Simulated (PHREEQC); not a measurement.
Solution (25 °C): 0.067 mol/kgw HBr, 3.1e-05 mol/kgw CaCl2, 0.00078 mol/kgw MnSO4 and 0.025 mol/kgw MgCl2. It is in equilibrium with CO2 at log p = -2 (atm). Otherwise closed; pH follows from the charge balance.

Computed with PHREEQC (ion-association model, wateq4f.dat).

### Question
Give the saturation index SI = log(IAP/K) of Epsomite (MgSO4:7H2O), Gypsum (CaSO4:2H2O), before anything precipitates. Which could form?

### Answer
Epsomite -4.10; Gypsum -4.58. All of them are undersaturated. (pH 1.27.)
